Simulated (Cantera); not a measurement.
Charge: 1 mol C2H5OH, a varied amount of H2O, 0.26 mol N2, equilibrated at 575 °C and 4.50 mbar.

Method: chemical equilibrium by Gibbs-energy minimisation in Cantera with the NASA 1993 tables (ideal gas, pure condensed phases). Candidate condensed phases: C, C6H6, C7H8, C8H18, H2O; 136 gas species. Rates play no part.

Which condensed phases are stable at each of these points (n(H2O) (mol)): 0.23, 0.27, 0.31, 0.35, 0.41, 0.47, 0.54, 0.62, 0.72, 0.82, 0.95, 1.1, 1.3?


```json
[
 {"n(H2O) (mol)": "0.23", "condensed phases": "C(graphite)", "C condensed (%)": "40.9"},
 {"n(H2O) (mol)": "0.27", "condensed phases": "C(graphite)", "C condensed (%)": "39.0"},
 {"n(H2O) (mol)": "0.31", "condensed phases": "C(graphite)", "C condensed (%)": "37.1"},
 {"n(H2O) (mol)": "0.35", "condensed phases": "C(graphite)", "C condensed (%)": "35.2"},
 {"n(H2O) (mol)": "0.41", "condensed phases": "C(graphite)", "C condensed (%)": "32.4"},
 {"n(H2O) (mol)": "0.47", "condensed phases": "C(graphite)", "C condensed (%)": "29.5"},
 {"n(H2O) (mol)": "0.54", "condensed phases": "C(graphite)", "C condensed (%)": "26.2"},
 {"n(H2O) (mol)": "0.62", "condensed phases": "C(graphite)", "C condensed (%)": "22.4"},
 {"n(H2O) (mol)": "0.72", "condensed phases": "C(graphite)", "C condensed (%)": "17.7"},
 {"n(H2O) (mol)": "0.82", "condensed phases": "C(graphite)", "C condensed (%)": "13.0"},
 {"n(H2O) (mol)": "0.95", "condensed phases": "C(graphite)", "C condensed (%)": "6.8"},
 {"n(H2O) (mol)": "1.1", "condensed phases": "gas only", "C condensed (%)": "0.0"},
 {"n(H2O) (mol)": "1.3", "condensed phases": "gas only", "C condensed (%)": "0.0"}
]
```

From 0.23 mol H2O to 0.95 mol H2O the condensed part is C(graphite). From 1.1 mol H2O to 1.3 mol H2O nothing is condensed.
